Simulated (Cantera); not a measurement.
What does this Cantera script print?

```python
import numpy as np
import cantera as ct

gas_names = """
    C CCL CCL2 CCL3 CCL4 CH CHCL CHCL3 CH2 CH2CL2 CH3 CH3CL CH4 C2 C2CL2 C2CL4 C2CL6 C2H C2HCL
    C2H2,acetylene C2H2,vinylidene C2H3,vinyl C2H4 C2H5 C2H6 C3 C3H3,propargyl C3H4,allene C3H4,propyne
    C3H4,cyclo- C3H5,allyl C3H6,propylene C3H6,cyclo- C3H7,n-propyl C3H7,i-propyl C3H8 C4 C4H2
    C4H4,1,3-cyclo- C4H6,butadiene C4H6,2-butyne C4H6,cyclo- C4H8,1-butene C4H8,cis2-buten
    C4H8,tr2-butene C4H8,isobutene C4H8,cyclo- C4H9,n-butyl C4H9,i-butyl C4H9,s-butyl C4H9,t-butyl
    C4H10,isobutane C4H10,n-butane C5 C5H6,1,3cyclo- C5H8,cyclo- C5H10,1-pentene C5H10,cyclo-
    C5H11,pentyl C5H11,t-pentyl C5H12,n-pentane C5H12,i-pentane CH3C(CH3)2CH3 C6H2 C6H5,phenyl C6H6
    C6H10,cyclo- C6H12,1-hexene C6H12,cyclo- C6H13,n-hexyl C7H7,benzyl C7H8 C7H14,1-heptene
    C7H15,n-heptyl C7H16,n-heptane C8H8,styrene C8H10,ethylbenz C8H16,1-octene C8H17,n-octyl
    C8H18,isooctane C8H18,n-octane C9H19,n-nonyl C10H8,naphthale C10H21,n-decyl C12H9,o-bipheny
    C12H10,bipheny CL CL2 H HCL H2 Si SiC SiC2 SiC4H12 SiCL SiCL2 SiCL3 SiCL4 SiH SiHCL3 SiH2 SiH2CL2
    SiH3 SiH3CL SiH4 Si2 Si2C Si3
""".split()
cond_names = """
    C(gr) C6H6(L) C7H8(L) C8H18(L),n-octa Si(cr) Si(L) SiC(b)
""".split()


def load(file, names, dense=False):
    # The tables refer to 1 bar. Condensed volumes are neglected.
    table = {s.name: s for s in ct.Species.list_from_file(file)}
    out = []
    for n in names:
        d = dict(table[n].input_data)
        d["thermo"] = dict(d["thermo"], **{"reference-pressure": 1e5})
        if dense:
            d["equation-of-state"] = {"model": "constant-volume", "density": "1e6 g/cm^3"}
        out.append(ct.Species.from_dict(d))
    return out


gas = ct.Solution(thermo="ideal-gas", species=load("nasa_gas.yaml", gas_names))
cond = {s.name: ct.Solution(thermo="fixed-stoichiometry", species=[s], name=s.name)
        for s in load("nasa_condensed.yaml", cond_names, dense=True)}
atoms = {
    'SiCl4': {'Si': 1, 'CL': 4},
    'C3H8': {'C': 3, 'H': 8},
    'H2': {'H': 2},
}
top_T = {'C(gr)': 4500, 'SiC(b)': 3050}  # K; cautious upper limits of use, not melting points


def equilibrate(T, P, feed):
    n = {}
    for name, mol in feed.items():
        for a, k in atoms[name].items():
            n[a] = n.get(a, 0.0) + k * mol
    gas.TPX = T, P, n
    mass = sum(n.values()) * gas.mean_molecular_weight
    gas.equilibrate("TP")
    valid = [c for c in cond.values() if c.min_temp <= T <= top_T.get(c.name, c.max_temp)]
    mix = ct.Mixture([(gas, mass / gas.mean_molecular_weight)] + [(c, 0.0) for c in valid])
    mix.T, mix.P = T, P
    mix.equilibrate("TP", solver="vcs", rtol=1e-11, max_steps=5000)
    return mix


results = []
feed = {'SiCl4': 1, 'C3H8': 0.013, 'H2': 6.1}  # mol
P = 133.322  # Pa
for T in [1948, 1998, 2048, 2098, 2148, 2198, 2248, 2298, 2348, 2398, 2448]:
    mix = equilibrate(T, P, feed)
    results.append((T, P, feed, dict(zip(mix.species_names, mix.species_moles))))

top = {s: max(r[3][s] / sum(r[3][g] for g in gas_names) for r in results) for s in gas_names}
cols = sorted((s for s in top if top[s] > 1e-06), key=lambda s: -top[s])[:9]
seen = [c for c in cond_names if any(r[3].get(c, 0) > 1e-12 for r in results)]
print("log10 of partial pressures in bar; condensed amounts in mol")
print(f"{'T/K':>10s}" + "".join(f"{s[:9]:>10s}" for s in cols + seen))
for T, P, feed, n in results:
    ng = sum(n[g] for g in gas_names)
    print(f"{T:10.4g}" + "".join(f"{np.log10(max(n[s] / ng * P / 1e5, 1e-99)):10.3f}" for s in cols)
          + "".join(f"{n.get(c, 0):10.4g}" for c in seen))
```

It prints:

```
log10 of partial pressures in bar; condensed amounts in mol
       T/K        H2         H       HCL        CL     SiCL2        Si      SiCL      Si2C      SiC2    SiC(b)
      1948    -3.100    -4.497    -3.465    -4.987    -3.854    -5.065    -5.395    -6.725    -8.388   0.03769
      1998    -3.112    -4.351    -3.457    -4.824    -3.885    -4.834    -5.258    -6.399    -7.824    0.0361
      2048    -3.128    -4.214    -3.449    -4.665    -3.930    -4.638    -5.148    -6.114    -7.265   0.03288
      2098    -3.148    -4.086    -3.440    -4.511    -3.992    -4.476    -5.064    -5.868    -6.709   0.02625
      2148    -3.174    -3.967    -3.434    -4.363    -4.072    -4.343    -5.006    -5.654    -6.157   0.01112
      2198    -3.203    -3.856    -3.435    -4.225    -4.173    -4.235    -4.973    -5.619    -5.910         0
      2248    -3.237    -3.752    -3.443    -4.098    -4.299    -4.151    -4.965    -5.707    -5.862         0
      2298    -3.274    -3.656    -3.461    -3.985    -4.454    -4.089    -4.983    -5.822    -5.821         0
      2348    -3.316    -3.566    -3.491    -3.887    -4.639    -4.046    -5.028    -5.962    -5.791         0
      2398    -3.362    -3.483    -3.535    -3.804    -4.855    -4.021    -5.099    -6.125    -5.774         0
      2448    -3.413    -3.407    -3.592    -3.735    -5.098    -4.010    -5.191    -6.307    -5.769         0
```

These are equilibrium values from Cantera (NASA tables, ideal gas, pure condensed phases), not measurements of a reactor. The tables' values for SiCl, SiCl3 are old estimates; treat these amounts as uncertain. Gases not in the tables: Si2H6 and higher silanes.
